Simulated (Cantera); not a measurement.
Gas-phase reforming

An isothermal, constant-pressure homogeneous reactor starts with CH4 : H2O = 1 : 5 (molar parts), at 2125 K and 13300 Pa.

Model: GRI-Mech 3.0 (53 species, 325 reactions), integrated in Cantera.

```csv
t (s),x CH4,x H2O,x CH2O,x HCO,x C2H,x CH2,x H2O2
0.000300,0.0386,0.719,0.000261,4.51e-6,1.27e-5,8.85e-5,1.27e-9
0.00103,0.00950,0.640,7.30e-5,1.90e-6,1.45e-5,4.35e-5,1.28e-9
0.00354,0.00460,0.539,2.38e-5,8.07e-7,5.40e-6,1.88e-5,8.16e-10
0.0122,0.000499,0.477,1.91e-6,9.04e-8,2.15e-7,1.69e-6,6.08e-10
0.0418,8.21e-11,0.473,2.16e-9,2.14e-8,<1e-12,<1e-12,9.52e-10
0.144,4.49e-12,0.473,2.14e-9,2.29e-8,<1e-12,<1e-12,1.10e-9
0.493,4.49e-12,0.473,2.14e-9,2.29e-8,<1e-12,<1e-12,1.10e-9
1.69,4.49e-12,0.473,2.14e-9,2.29e-8,<1e-12,<1e-12,1.10e-9
5.82,4.49e-12,0.473,2.14e-9,2.29e-8,<1e-12,<1e-12,1.10e-9
20.0,4.49e-12,0.473,2.14e-9,2.29e-8,<1e-12,<1e-12,1.10e-9
```
x: mole fraction; the columns are a selection and need not sum to one.

Equilibrium at this temperature and pressure: CH4 5.23e-12, H2O 0.473, CH2O 2.14e-9, HCO 2.29e-8, C2H <1e-12, CH2 <1e-12, H2O2 1.10e-9 (gas phase only).
